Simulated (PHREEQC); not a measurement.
# Buffer

Make-up at 25 °C: 0.12 mol/kgw HF and 0.054 mol/kgw Na2HPO4. Closed to the air; pH follows from the charge balance.

All values are PHREEQC results (ion-association model, phreeqc.dat), not measurements.

Each row changes one thing in this solution. Precipitation was switched off in this run.

```csv
case,pH,ionic strength (mol/kgw),H2PO4- (mol/kgw),H3PO4 (mol/kgw),HPO4-2 (mol/kgw),NaHPO4- (mol/kgw)
as made,3.03,0.107,0.0489,0.00511,6.98e-6,5.30e-7
HF replaced by (CH3)4NF at the same molality,9.12,0.274,0.000230,1.77e-11,0.0508,0.00272
diluted 2-fold with water,3.08,0.0544,0.0246,0.00244,3.35e-6,1.57e-7
Na2HPO4 from 0.054 to 0.0486 mol/kgw,[?],0.0971,[?],0.00544,5.03e-6,3.55e-7
HF left out,9.21,0.155,[?],1.39e-11,0.0503,0.00333
HF replaced by KF at the same molality,9.12,[?],0.000218,1.68e-11,0.0482,0.00260
temperature from 25 to 5 °C,2.90,0.108,0.0486,0.00540,[?],3.44e-7
```

Q: Some entries are withheld; supply them.

A: 
- Na2HPO4 from 0.054 to 0.0486 mol/kgw, pH: 2.96
- Na2HPO4 from 0.054 to 0.0486 mol/kgw, H2PO4- (mol/kgw): 0.0432
- HF left out, H2PO4- (mol/kgw): 0.000211
- HF replaced by KF at the same molality, ionic strength (mol/kgw): 0.268
- temperature from 25 to 5 °C, HPO4-2 (mol/kgw): 4.42e-6

(CH3)4N+ isn't in the database: it is added as a free cation with an ion size of 4 Å. At this temperature some constants are extrapolated from 25 °C, and those without enthalpy data are left unchanged.
